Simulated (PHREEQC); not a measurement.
A solution holds 0.01 mol/kgw NaOH, 0.00023 mol/kgw K2SiO3 and 5e-05 mol/kgw K2CO3, at 5 °C. Closed to the air; pH follows from the charge balance.

Model: ion-association model, wateq4f.dat, run in PHREEQC.

Problem. Give the saturation index SI = log(IAP/K) of Chalcedony (SiO2), Quartz (SiO2), SiO2(a) (SiO2), before anything precipitates. Which could form?

Solution. Chalcedony -2.45; Quartz -1.95; SiO2(a) -3.36. All of them are undersaturated. (pH 12.70.)

At this temperature some constants are extrapolated from 25 °C, and those without enthalpy data are left unchanged.
